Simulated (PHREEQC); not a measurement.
Consider water at 11 °C with 0.18 mol/kgw CuSO4 and 4.7e-05 mol/kgw NaCl. Closed to the air; pH follows from the charge balance.

Equilibrium calculation in PHREEQC: ion-association model, wateq4f.dat.

Give the saturation index SI = log(IAP/K) of Chalcanthite (CuSO4:5H2O), Cu(OH)2 (Cu(OH)2), Tenorite (CuO), Atacamite (Cu2(OH)3Cl), before anything precipitates. Which could form?

Chalcanthite -0.59; Cu(OH)2 -1.58; Tenorite -0.56; Atacamite -1.91. All of them are undersaturated. (pH 4.61.)

At this temperature some constants are extrapolated from 25 °C, and those without enthalpy data are left unchanged.

A positive SI says that a solid can form, not how fast.
